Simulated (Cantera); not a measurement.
Input (Python, Cantera) and output of one run.

```python
import numpy as np
import cantera as ct

gas_names = [...]  # 87 gases of nasa_gas.yaml made of C, H, Si
cond_names = """
    C(gr) C6H6(L) C7H8(L) C8H18(L),n-octa Si(cr) Si(L) SiC(b)
""".split()


# ... load() reads the species with a 1 bar reference pressure and builds the phases ...
atoms = {
    'Si(CH3)4': {'Si': 1, 'C': 4, 'H': 12},
    'H2': {'H': 2},
}
top_T = {'C(gr)': 4500, 'SiC(b)': 3050}  # K; cautious upper limits of use, not melting points


# ... equilibrate(T, P, feed) seeds the gas with the atoms and calls Mixture.equilibrate('TP', solver="vcs", rtol=1e-11, max_steps=5000) ...
results = []
P = 133.322  # Pa
for T in [900, 1000, 1100, 1200, 1300, 1400, 1500, 1600, 1700, 1800, 1900, 2000, 2100, 2200]:
    for m in [2.5, 6.7, 17, 46, 120, 310, 820]:
        feed = {'Si(CH3)4': 1, 'H2': m}  # mol
        mix = equilibrate(T, P, feed)
        results.append((T, P, feed, dict(zip(mix.species_names, mix.species_moles))))

for T, P, feed, n in results:
    print(f"{T:7g} {feed['H2']:10.4g}  " + (" + ".join(c for c in cond_names if n.get(c, 0) > 1e-12) or "gas only"))
```

Result:

```
    900        2.5  C(gr) + SiC(b)
    900        6.7  C(gr) + SiC(b)
    900         17  C(gr) + SiC(b)
    900         46  C(gr) + SiC(b)
    900        120  C(gr) + SiC(b)
    900        310  C(gr) + SiC(b)
    900        820  C(gr) + SiC(b)
   1000        2.5  C(gr) + SiC(b)
   1000        6.7  C(gr) + SiC(b)
   1000         17  C(gr) + SiC(b)
   1000         46  C(gr) + SiC(b)
   1000        120  C(gr) + SiC(b)
   1000        310  C(gr) + SiC(b)
   1000        820  C(gr) + SiC(b)
   1100        2.5  C(gr) + SiC(b)
   1100        6.7  C(gr) + SiC(b)
   1100         17  C(gr) + SiC(b)
   1100         46  C(gr) + SiC(b)
   1100        120  C(gr) + SiC(b)
   1100        310  C(gr) + SiC(b)
   1100        820  C(gr) + SiC(b)
   1200        2.5  C(gr) + SiC(b)
   1200        6.7  C(gr) + SiC(b)
   1200         17  C(gr) + SiC(b)
   1200         46  C(gr) + SiC(b)
   1200        120  C(gr) + SiC(b)
   1200        310  C(gr) + SiC(b)
   1200        820  C(gr) + SiC(b)
   1300        2.5  C(gr) + SiC(b)
   1300        6.7  C(gr) + SiC(b)
   1300         17  C(gr) + SiC(b)
   1300         46  C(gr) + SiC(b)
   1300        120  C(gr) + SiC(b)
   1300        310  C(gr) + SiC(b)
   1300        820  C(gr) + SiC(b)
   1400        2.5  C(gr) + SiC(b)
   1400        6.7  C(gr) + SiC(b)
   1400         17  C(gr) + SiC(b)
   1400         46  C(gr) + SiC(b)
   1400        120  C(gr) + SiC(b)
   1400        310  C(gr) + SiC(b)
   1400        820  C(gr) + SiC(b)
   1500        2.5  C(gr) + SiC(b)
   1500        6.7  C(gr) + SiC(b)
   1500         17  C(gr) + SiC(b)
   1500         46  C(gr) + SiC(b)
   1500        120  C(gr) + SiC(b)
   1500        310  C(gr) + SiC(b)
   1500        820  C(gr) + SiC(b)
   1600        2.5  C(gr) + SiC(b)
   1600        6.7  C(gr) + SiC(b)
   1600         17  C(gr) + SiC(b)
   1600         46  C(gr) + SiC(b)
   1600        120  C(gr) + SiC(b)
   1600        310  C(gr) + SiC(b)
   1600        820  C(gr) + SiC(b)
   1700        2.5  C(gr) + SiC(b)
   1700        6.7  C(gr) + SiC(b)
   1700         17  C(gr) + SiC(b)
   1700         46  C(gr) + SiC(b)
   1700        120  C(gr) + SiC(b)
   1700        310  C(gr) + SiC(b)
   1700        820  C(gr) + SiC(b)
   1800        2.5  C(gr) + SiC(b)
   1800        6.7  C(gr) + SiC(b)
   1800         17  C(gr) + SiC(b)
   1800         46  C(gr) + SiC(b)
   1800        120  C(gr) + SiC(b)
   1800        310  C(gr) + SiC(b)
   1800        820  C(gr) + SiC(b)
   1900        2.5  C(gr) + SiC(b)
   1900        6.7  C(gr) + SiC(b)
   1900         17  C(gr) + SiC(b)
   1900         46  C(gr) + SiC(b)
   1900        120  C(gr) + SiC(b)
   1900        310  C(gr) + SiC(b)
   1900        820  C(gr) + SiC(b)
   2000        2.5  C(gr) + SiC(b)
   2000        6.7  C(gr) + SiC(b)
   2000         17  C(gr) + SiC(b)
   2000         46  C(gr) + SiC(b)
   2000        120  C(gr) + SiC(b)
   2000        310  C(gr) + SiC(b)
   2000        820  C(gr)
   2100        2.5  C(gr) + SiC(b)
   2100        6.7  C(gr) + SiC(b)
   2100         17  C(gr) + SiC(b)
   2100         46  C(gr) + SiC(b)
   2100        120  C(gr)
   2100        310  C(gr)
   2100        820  C(gr)
   2200        2.5  C(gr) + SiC(b)
   2200        6.7  C(gr) + SiC(b)
   2200         17  C(gr) + SiC(b)
   2200         46  C(gr)
   2200        120  C(gr)
   2200        310  C(gr)
   2200        820  gas only
```

These are equilibrium values from Cantera (NASA tables, ideal gas, pure condensed phases), not measurements of a reactor.
